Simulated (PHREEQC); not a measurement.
PHREEQC input (ion-association model, phreeqc.dat):

```
SOLUTION 1
  temp 25
  units mol/kgw
  pH 7 charge
  F 0.141
  Si 0.013
  N(-3) 0.026
  B 0.003
END
```

Output (species under 1e-12 mol/kgw left out):

```
Initial solution 1.

-----------------------------Solution composition------------------------------

	Elements           Molality       Moles

	B                 3.000e-03   3.000e-03
	F                 1.410e-01   1.410e-01
	N(-3)             2.600e-02   2.600e-02
	Si                1.300e-02   1.300e-02

----------------------------Description of solution----------------------------

                                       pH  =   2.126      Charge balance
                                       pe  =   4.000
    Specific Conductance (µS/cm,  25°C)  = 4591
                        Density (g/cm³)  =   0.99904
                               Volume (L)  =   1.00457
                        Activity of water  =   0.998
                 Ionic strength (mol/kgw)  =   4.775e-02
                       Mass of water (kg)  =   1.000e+00
                 Total alkalinity (eq/kg)  =  -1.150e-01
                       Temperature (°C)  =  25.00
                  Electrical balance (eq)  =  -1.769e-16
 Percent error, 100*(Cat-|An|)/(Cat+|An|)  =  -0.00
                               Iterations  =   9
                                  Total H  = 1.111705e+02
                                  Total O  = 5.550624e+01

----------------------------Distribution of species----------------------------

                                               Log       Log       Log    mole V
   Species          Molality    Activity  Molality  Activity     Gamma  cm³/mol

   H+              8.750e-03   7.487e-03    -2.058    -2.126    -0.068      0.00
   OH-             1.657e-12   1.350e-12   -11.781   -11.870    -0.089     -3.88
   H2O             5.551e+01   9.983e-01     1.744    -0.001     0.000     18.07
B             3.000e-03
   BF4-            2.975e-03   2.451e-03    -2.527    -2.611    -0.084     (0)
   BF3OH-          2.433e-05   2.005e-05    -4.614    -4.698    -0.084     (0)
   BF2(OH)2-       7.395e-07   6.092e-07    -6.131    -6.215    -0.084     (0)
   H3BO3           1.176e-07   1.189e-07    -6.930    -6.925     0.005     39.23
   BF(OH)3-        2.300e-10   1.894e-10    -9.638    -9.723    -0.084     (0)
F             1.410e-01
   HF              4.444e-02   4.493e-02    -1.352    -1.347     0.005     12.50
   SiF6-2          1.300e-02   6.108e-03    -1.886    -2.214    -0.328     43.28
   F-              4.913e-03   4.002e-03    -2.309    -2.398    -0.089     -1.14
   BF4-            2.975e-03   2.451e-03    -2.527    -2.611    -0.084     (0)
   HF2-            8.374e-04   6.899e-04    -3.077    -3.161    -0.084     22.24
   BF3OH-          2.433e-05   2.005e-05    -4.614    -4.698    -0.084     (0)
   BF2(OH)2-       7.395e-07   6.092e-07    -6.131    -6.215    -0.084     (0)
   BF(OH)3-        2.300e-10   1.894e-10    -9.638    -9.723    -0.084     (0)
N(-3)         2.600e-02
   NH4+            2.600e-02   2.092e-02    -1.585    -1.680    -0.094     18.11
   NH3             1.575e-09   1.592e-09    -8.803    -8.798     0.005     24.42
Si            1.300e-02
   SiF6-2          1.300e-02   6.108e-03    -1.886    -2.214    -0.328     43.28
   H4SiO4          3.073e-10   3.107e-10    -9.512    -9.508     0.005     52.08

------------------------------Saturation indices-------------------------------

  Phase               SI** log IAP   log K(298 K,   1 atm)

  Chalcedony       -5.95     -9.51   -3.55  SiO2
  H2(g)           -12.30    -15.40   -3.10  H2
  H2O(g)           -1.50     -0.00    1.50  H2O
  NH3(g)          -10.59     -8.80    1.80  NH3
  O2(g)           -58.69    -61.58   -2.89  O2
  Quartz           -5.53     -9.51   -3.98  SiO2
  SiO2(a)          -6.79     -9.51   -2.71  SiO2

**For a gas, SI = log10(fugacity). Fugacity = pressure * phi / 1 atm.
  For ideal gases, phi = 1.
```

No solid was allowed to form. SiF6-2 is the database's only silicon fluoride. Real BF4- forms and hydrolyses slowly; the run takes it at equilibrium. Rows of some solids may be left out of the saturation table. The pe isn't typed and stays at its default of 4, so the indices of metals, sulfur and redox gases mean little. The printed conductance leaves out ions that have no diffusion coefficient in the database.
